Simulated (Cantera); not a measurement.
Predominance diagram of Fe at 1400 K against the partial pressures of O2 and H2O (log10, bar). Standard-state values (1 bar) from the NASA 1993 polynomials, evaluated with Cantera. Candidates: Fe(γ), FeO(s), Fe(OH)2(s), Fe(OH)3(s), Fe2O3(s), Fe3O4(s). Only these pure phases compete in this equilibrium. FeO: taken at fixed stoichiometry.

```
log p(H2O) \ log p(O2)
        columns: -13, -12.2, -11.5, -10.7, -9.9, -9.2, -8.4, -7.6, -6.9, -6.1, -5.4, -4.6, -3.8, -3.1, -2.3, -1.5, -0.8, 0
      1  A B B B B C C C C C C C C D D D D D
   -0.4  B B B B B C C C C C C C C D D D D D
   -1.8  B B B B B C C C C C C C C D D D D D
   -3.2  B B B B B C C C C C C C C D D D D D
   -4.5  B B B B B C C C C C C C C D D D D D
   -5.9  B B B B B C C C C C C C C D D D D D
   -7.3  B B B B B C C C C C C C C D D D D D
   -8.7  B B B B B C C C C C C C C D D D D D
  -10.1  B B B B B C C C C C C C C D D D D D
  -11.5  B B B B B C C C C C C C C D D D D D
  -12.8  B B B B B C C C C C C C C D D D D D
  -14.2  B B B B B C C C C C C C C D D D D D
  -15.6  B B B B B C C C C C C C C D D D D D
    -17  B B B B B C C C C C C C C D D D D D
```

A: out of reach (another gas would pass 10 bar, or a non-metal would condense); B: FeO(s); C: Fe3O4(s); D: Fe2O3(s).
